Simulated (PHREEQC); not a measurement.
PHREEQC input (ion-association model, wateq4f.dat):

```
SOLUTION 1
  temp 70
  units mol/kgw
  pH 7 charge
  Cl 0.003393
  Al 3.1e-05
  S(6) 0.00014
  Mn(2) 0.00014
END
```

Output (species under 1e-08 mol/kgw left out):

```
Initial solution 1.

-----------------------------Solution composition------------------------------

	Elements           Molality       Moles

	Al                3.100e-05   3.100e-05
	Cl                3.393e-03   3.393e-03
	Mn(2)             1.400e-04   1.400e-04
	S(6)              1.400e-04   1.400e-04

----------------------------Description of solution----------------------------

                                       pH  =   2.518      Charge balance
                                       pe  =   4.000
                        Activity of water  =   1.000
                 Ionic strength (mol/kgw)  =   3.892e-03
                       Mass of water (kg)  =   1.000e+00
                 Total alkalinity (eq/kg)  =  -3.300e-03
                       Temperature (°C)  =  70.00
                  Electrical balance (eq)  =   6.776e-19
 Percent error, 100*(Cat-|An|)/(Cat+|An|)  =   0.00
                               Iterations  =  15
                                  Total H  = 1.110157e+02
                                  Total O  = 5.550678e+01

----------------------------Distribution of species----------------------------

                                               Log       Log       Log    mole V
   Species          Molality    Activity  Molality  Activity     Gamma  cm³/mol

   H+              3.245e-03   3.033e-03    -2.489    -2.518    -0.029      0.00
   H2O             5.551e+01   9.999e-01     1.744    -0.000     0.000     18.43
Al            3.100e-05
   Al+3            2.554e-05   1.392e-05    -4.593    -4.856    -0.264     (0)
   AlSO4+          4.520e-06   4.201e-06    -5.345    -5.377    -0.032     (0)
   AlOH+2          8.857e-07   6.640e-07    -6.053    -6.178    -0.125     (0)
   Al(OH)2+        3.780e-08   3.517e-08    -7.423    -7.454    -0.031     (0)
Cl            3.393e-03
   Cl-             3.392e-03   3.148e-03    -2.470    -2.502    -0.032     (0)
   MnCl+           1.414e-06   1.315e-06    -5.849    -5.881    -0.032     (0)
Mn(2)         1.400e-04
   Mn+2            1.364e-04   1.026e-04    -3.865    -3.989    -0.124     (0)
   MnSO4           2.208e-06   2.210e-06    -5.656    -5.656     0.000     (0)
   MnCl+           1.414e-06   1.315e-06    -5.849    -5.881    -0.032     (0)
S(6)          1.400e-04
   SO4-2           7.686e-05   5.748e-05    -4.114    -4.240    -0.126     (0)
   HSO4-           5.639e-05   5.240e-05    -4.249    -4.281    -0.032     (0)
   AlSO4+          4.520e-06   4.201e-06    -5.345    -5.377    -0.032     (0)
   MnSO4           2.208e-06   2.210e-06    -5.656    -5.656     0.000     (0)

------------------------------Saturation indices-------------------------------

  Phase               SI** log IAP   log K(343 K,   1 atm)

  Al(OH)3(a)       -5.55      2.70    8.25  Al(OH)3
  Basaluminite    -21.18      1.52   22.70  Al4(OH)10SO4
  Birnessite      -29.52     14.08   43.60  MnO2
  Boehmite         -3.18      2.70    5.88  AlOOH
  Diaspore         -1.81      2.70    4.51  AlOOH
  Gibbsite         -3.22      2.70    5.92  Al(OH)3
  H2(g)           -13.04    -16.36   -3.32  H2
  H2O(g)           -0.50     -0.00    0.50  H2O
  Hausmannite     -35.18     16.18   51.36  Mn3O4
  Jurbanite        -3.35     -6.58   -3.23  AlOHSO4
  Manganite       -17.77      7.57   25.34  MnOOH
  MnCl2:4H2O      -13.37     -8.99    4.38  MnCl2:4H2O
  MnSO4            -9.41     -8.23    1.18  MnSO4
  Nsutite         -28.48     14.08   42.56  MnO2
  O2(g)           -43.96    -47.05   -3.09  O2
  Pyrochroite     -14.15      1.05   15.20  Mn(OH)2
  Pyrolusite      -21.04     14.08   35.12  MnO2

**For a gas, SI = log10(fugacity). Fugacity = pressure * phi / 1 atm.
  For ideal gases, phi = 1.
```

This is a speciation only: nothing precipitates in the calculation. Constants without temperature data keep their 25 °C values here. Rows of some solids may be left out of the saturation table. The pe isn't typed and stays at its default of 4, so the indices of metals, sulfur and redox gases mean little. Solids whose constants lack an enthalpy keep their 25 °C log K in the table.
